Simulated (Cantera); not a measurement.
A Cantera script and its output.

```python
import numpy as np
import cantera as ct

gas = ct.Solution("gri30.yaml")
gas.TPX = 1348, 101325, {'C2H6': 0.0049, 'O2': 0.0043, 'N2': 1}
inlet = ct.Reservoir(gas, clone=True)

reactor = ct.IdealGasConstPressureReactor(gas, energy="off", clone=False)
exhaust = ct.Reservoir(gas, clone=True)
tau = [4.2, 1.2, 0.36, 0.11, 0.031, 0.0092, 0.0027][0]
for a, b in ((inlet, reactor), (reactor, exhaust)):
    ct.MassFlowController(a, b, mdot=lambda t: reactor.mass / tau)
net = ct.ReactorNet([reactor])
show = ['C2H6', 'O2', 'NO2', 'H2', 'H2O2', 'OH', 'C2H4']

rows = []
print(f"{'tau/s':>10s}{'T/K':>9s}" + "".join(f"{s:>11s}" for s in show))
for tau in [4.2, 1.2, 0.36, 0.11, 0.031, 0.0092, 0.0027]:
    net.initial_time = 0.0
    net.advance(30 * tau)
    before = gas.X
    net.advance(40 * tau)
    drift = np.max(np.abs(gas.X - before) / (gas.X + 1e-9))
    rows.append([gas.T, *gas[show].X, drift])
    print(f"{tau:10.3e}{gas.T:9.1f}" + "".join(f"{x:11.3e}" for x in gas[show].X))
```

It prints:

```
     tau/s      T/K       C2H6         O2        NO2         H2       H2O2         OH       C2H4
 4.200e+00   1348.0  1.275e-05  1.186e-04  6.657e-13  6.660e-03  7.520e-11  1.934e-08  9.278e-05
 1.200e+00   1348.0  2.378e-05  2.021e-04  1.643e-12  6.797e-03  1.672e-10  4.137e-08  1.504e-04
 3.600e-01   1348.0  4.437e-05  3.389e-04  3.811e-12  6.846e-03  3.442e-10  8.842e-08  2.483e-04
 1.100e-01   1348.0  8.694e-05  5.747e-04  8.245e-12  6.774e-03  7.031e-10  1.897e-07  4.251e-04
 3.100e-02   1348.0  1.951e-04  1.032e-03  1.721e-11  6.430e-03  1.626e-09  4.268e-07  7.810e-04
 9.200e-03   1348.0  4.682e-04  1.812e-03  2.950e-11  5.580e-03  4.207e-09  8.597e-07  1.364e-03
 2.700e-03   1348.0  1.244e-03  3.002e-03  2.787e-11  3.893e-03  1.151e-08  1.284e-06  1.994e-03
```

Detailed kinetics in Cantera: GRI-Mech 3.0 (53 species, 325 reactions).
